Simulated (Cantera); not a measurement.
Reactions in the system Cl-H-N

Standard-state values (1 bar) from the NASA 1993 polynomials, evaluated with Cantera. Values are per mole of reaction as written; species without (g) are pure solids or liquids, kept so even where they would boil at 1 bar.

8 NH₃(g) + 3 Cl₂(g) = N₂(g) + 6 NH₄Cl

```json
[
 {"T (K)": "300", "ΔH° (kJ)": "-1519.5", "ΔS° (J/K)": "-1448.9", "ΔG° (kJ)": "-1084.8", "log10 K": "188.88"},
 {"T (K)": "350", "ΔH° (kJ)": "-1510.5", "ΔS° (J/K)": "-1421.1", "ΔG° (kJ)": "-1013.1", "log10 K": "151.19"},
 {"T (K)": "375", "ΔH° (kJ)": "-1505.3", "ΔS° (J/K)": "-1406.8", "ΔG° (kJ)": "-977.7", "log10 K": "136.19"},
 {"T (K)": "400", "ΔH° (kJ)": "-1499.7", "ΔS° (J/K)": "-1392.4", "ΔG° (kJ)": "-942.7", "log10 K": "123.11"},
 {"T (K)": "425", "ΔH° (kJ)": "-1493.7", "ΔS° (J/K)": "-1377.8", "ΔG° (kJ)": "-908.1", "log10 K": "111.61"},
 {"T (K)": "450", "ΔH° (kJ)": "-1487.2", "ΔS° (J/K)": "-1363.1", "ΔG° (kJ)": "-873.9", "log10 K": "101.43"},
 {"T (K)": "475", "ΔH° (kJ)": "-1459.4", "ΔS° (J/K)": "-1302.4", "ΔG° (kJ)": "-840.8", "log10 K": "92.46"},
 {"T (K)": "500", "ΔH° (kJ)": "-1456.3", "ΔS° (J/K)": "-1296.0", "ΔG° (kJ)": "-808.3", "log10 K": "84.44"},
 {"T (K)": "525", "ΔH° (kJ)": "-1453.0", "ΔS° (J/K)": "-1289.5", "ΔG° (kJ)": "-776.0", "log10 K": "77.21"},
 {"T (K)": "550", "ΔH° (kJ)": "-1449.4", "ΔS° (J/K)": "-1282.8", "ΔG° (kJ)": "-743.8", "log10 K": "70.64"},
 {"T (K)": "575", "ΔH° (kJ)": "-1445.6", "ΔS° (J/K)": "-1276.0", "ΔG° (kJ)": "-711.8", "log10 K": "64.66"}
]
```
